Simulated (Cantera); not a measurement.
Standard-state values (1 bar) from the NASA 1993 polynomials, evaluated with Cantera. Values are per mole of reaction as written; species without (g) are pure solids or liquids, kept so even where they would boil at 1 bar.

4 Al(g) + N2O(g) = 2 AlN + Al2O(g)

| T (K) | ΔH° (kJ) | ΔS° (J/K) | ΔG° (kJ) | log10 K |
|---|---|---|---|---|
| 1400 | -2165.6 | -568.6 | -1369.5 | 51.10 |
| 1450 | ? | ? | ? | ? |
| 1500 | ? | ? | ? | ? |
| 1550 | ? | ? | ? | ? |
| 1600 | -2161.5 | -565.9 | -1256.1 | 41.01 |
| 1650 | -2160.5 | -565.3 | -1227.8 | 38.87 |
| 1700 | ? | ? | ? | ? |

Question: Complete the blanks.

Answer: 
- 1450, ΔH° (kJ): -2164.6
- 1450, ΔS° (J/K): -567.9
- 1450, ΔG° (kJ): -1341.1
- 1450, log10 K: 48.31
- 1500, ΔH° (kJ): -2163.6
- 1500, ΔS° (J/K): -567.2
- 1500, ΔG° (kJ): -1312.7
- 1500, log10 K: 45.71
- 1550, ΔH° (kJ): -2162.5
- 1550, ΔS° (J/K): -566.5
- 1550, ΔG° (kJ): -1284.4
- 1550, log10 K: 43.28
- 1700, ΔH° (kJ): -2159.5
- 1700, ΔS° (J/K): -564.7
- 1700, ΔG° (kJ): -1199.5
- 1700, log10 K: 36.86
